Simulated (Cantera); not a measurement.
Feed: 1 mol C2H6, a varied amount of O2, 8.5 mol N2, at 10000 Pa.

These are equilibrium values from Cantera (NASA tables, ideal gas, pure condensed phases), not measurements of a reactor. Candidate condensed phases: C, C6H6, C7H8, C8H18, H2O; 136 gas species. Rates play no part.

### Question
What condenses at these points (T in K, n(O2) in mol): (2198, 1.2); (1298, 0.21); (2798, 0.21); (2048, 1.2); (2798, 0.6)?

### Answer
```
T (K)  n(O2) in mol  condensed phases  C condensed (%)
-----  ------------  ----------------  ---------------
2198            1.2          gas only              0.0
1298           0.21                 C             78.9
2798           0.21                 C             37.3
2048            1.2          gas only              0.0
2798            0.6          gas only              0.0
```
